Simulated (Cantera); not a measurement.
Mixture: C₂H₄ : O₂ : N₂ = 1 : 6.38 : 33.2 (molar parts), at 0.530 bar, adiabatic and at constant volume. Ignition delay is the time to a rise of 400 K.

Detailed kinetics in Cantera: GRI-Mech 3.0 (53 species, 325 reactions). GRI-Mech 3.0 was tuned for natural gas; its chemistry of ethylene as a main component is partial and can be far from experiment.

Question: Predict: delay at 1050 K; delay at 1250 K; delay at 1450 K; delay at 1650 K; delay at 1850 K; apparent activation energy between 1650 and 1850 K.

Answer: 
```
Property                                                Value
--------------------------------------------------  ---------
delay at 1050 K                                       18.1 ms
delay at 1250 K                                      0.338 ms
delay at 1450 K                                      0.112 ms
delay at 1650 K                                       55.1 µs
delay at 1850 K                                       31.9 µs
apparent activation energy between 1650 and 1850 K  69 kJ/mol
```
